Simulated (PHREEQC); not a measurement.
Part of a PHREEQC output (ion-association model, phreeqc.dat) (species under 1e-09 mol/kgw left out):

```
Initial solution 1.

-----------------------------Solution composition------------------------------

	Elements           Molality       Moles

	Cl                2.060e-02   2.060e-02
	Fe(3)             6.700e-03   6.700e-03
	Mg                2.500e-04   2.500e-04
	S(6)              1.100e-01   1.100e-01

----------------------------Description of solution----------------------------

                                       pH  =   0.968      Charge balance
                                       pe  =   4.000
    Specific Conductance (µS/cm,  25°C)  = 44123
                        Density (g/cm³)  =   1.00481
                               Volume (L)  =   1.00705
                        Activity of water  =   0.996
                 Ionic strength (mol/kgw)  =   1.661e-01
                       Mass of water (kg)  =   1.000e+00
                 Total alkalinity (eq/kg)  =  -2.334e-01
                       Temperature (°C)  =  25.00
                  Electrical balance (eq)  =   1.313e-14
 Percent error, 100*(Cat-|An|)/(Cat+|An|)  =   0.00
                               Iterations  =  17
                                  Total H  = 1.112324e+02
                                  Total O  = 5.594622e+01

----------------------------Distribution of species----------------------------

                                               Log       Log       Log    mole V
   Species          Molality    Activity  Molality  Activity     Gamma  cm³/mol

   H+              1.338e-01   1.077e-01    -0.873    -0.968    -0.094      0.00
   H2O             5.551e+01   9.955e-01     1.744    -0.002     0.000     18.07
Cl            2.060e-02
   Cl-             2.054e-02   1.498e-02    -1.687    -1.824    -0.137     18.42
   FeCl+2          5.702e-05   1.811e-05    -4.244    -4.742    -0.498     (0)
   FeCl2+          1.614e-06   1.212e-06    -5.792    -5.917    -0.125     (0)
   FeCl3           1.747e-09   1.815e-09    -8.758    -8.741     0.017     (0)
Fe(3)         6.700e-03
   FeSO4+          3.530e-03   2.650e-03    -2.452    -2.577    -0.125     (0)
   FeHSO4+2        2.357e-03   7.645e-04    -2.628    -3.117    -0.489     (0)
   Fe(SO4)2-       4.639e-04   3.500e-04    -3.334    -3.456    -0.122     (0)
   Fe+3            2.824e-04   4.003e-05    -3.549    -4.398    -0.849     (0)
   FeCl+2          5.702e-05   1.811e-05    -4.244    -4.742    -0.498     (0)
   FeOH+2          7.520e-06   2.388e-06    -5.124    -5.622    -0.498     (0)
   FeCl2+          1.614e-06   1.212e-06    -5.792    -5.917    -0.125     (0)
   Fe2(OH)2+4      1.388e-08   1.535e-10    -7.857    -9.814    -1.956     (0)
   Fe(OH)2+        9.648e-09   7.308e-09    -8.016    -8.136    -0.121     (0)
   FeCl3           1.747e-09   1.815e-09    -8.758    -8.741     0.017     (0)
Mg            2.500e-04
   Mg+2            1.680e-04   6.020e-05    -3.775    -4.220    -0.446    -20.98
   MgSO4           8.201e-05   8.521e-05    -4.086    -4.070     0.017      5.84
S(6)          1.100e-01
   HSO4-           8.380e-02   6.324e-02    -1.077    -1.199    -0.122     40.62
   SO4-2           1.930e-02   6.038e-03    -1.714    -2.219    -0.505     15.93
   FeSO4+          3.530e-03   2.650e-03    -2.452    -2.577    -0.125     (0)
   FeHSO4+2        2.357e-03   7.645e-04    -2.628    -3.117    -0.489     (0)
   Fe(SO4)2-       4.639e-04   3.500e-04    -3.334    -3.456    -0.122     (0)
   MgSO4           8.201e-05   8.521e-05    -4.086    -4.070     0.017      5.84

------------------------------Saturation indices-------------------------------

  Phase               SI** log IAP   log K(298 K,   1 atm)

  Fe(OH)3(a)       -6.39     -1.50    4.89  Fe(OH)3
  Goethite         -0.50     -1.50   -1.00  FeOOH
  H2(g)            -9.98    -13.09   -3.10  H2
  H2O(g)           -1.50     -0.00    1.50  H2O
  Hematite          1.01     -3.00   -4.01  Fe2O3
  O2(g)           -63.32    -66.21   -2.89  O2

**For a gas, SI = log10(fugacity). Fugacity = pressure * phi / 1 atm.
  For ideal gases, phi = 1.
```

Question: What share of the Fe does its main species hold, and what mean charge does dissolved Fe carry?

Answer: FeSO4+ holds 53 % of the Fe; over all its species the charge per Fe is 1.31.

Precipitation was switched off in this run. The solution is supersaturated, for example in Hematite (slow to form), so a real one may precipitate; this is no full list. Rows of some solids may be left out of the saturation table. The pe isn't typed and stays at its default of 4, so the indices of metals, sulfur and redox gases mean little. The printed conductance leaves out ions that have no diffusion coefficient in the database.
